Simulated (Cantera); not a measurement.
# Silicon carbide growth: Si(CH3)4 + C2H2 + H2

A closed system holds: 1 mol Si(CH3)4, 0.0075 mol C2H2, a varied amount of H2, held at 158 Torr.

These are equilibrium values from Cantera (NASA tables, ideal gas, pure condensed phases), not measurements of a reactor. Candidate condensed phases: C, C6H6, C7H8, C8H18, Si, SiC; 87 gas species. The numbers say what is thermodynamically allowed, not how fast it happens.

Stable condensed phases:

```
T in K \ n(H2) in mol
          150  300  440  580  720  860 1000 1100 1300 1400 1600 1700 1800
   1325     A    A    A    A    A    A    A    A    A    A    A    A    A
   1300     A    A    A    A    A    A    A    A    A    A    A    A    A
   1275     A    A    A    A    A    A    A    A    A    A    B    B    B
   1250     A    A    A    A    A    A    A    A    A    B    B    B    B
   1225     A    A    A    A    A    A    A    B    B    B    B    B    B
   1200     A    A    A    A    A    A    B    B    B    B    B    B    B
   1175     A    A    A    A    A    B    B    B    B    B    B    B    B
   1150     A    A    A    A    B    B    B    B    B    B    B    B    B
   1125     A    A    A    B    B    B    B    B    B    B    B    B    B
   1100     A    A    B    B    B    B    B    B    B    B    B    B    B
   1075     A    A    B    B    B    B    B    B    B    B    B    B    B
   1050     A    B    B    B    B    B    B    B    B    B    B    B    B
   1025     A    B    B    B    B    B    B    B    B    B    B    B    B
   1000     A    B    B    B    B    B    B    B    B    B    B    B    B
```

A: C + SiC; B: SiC.
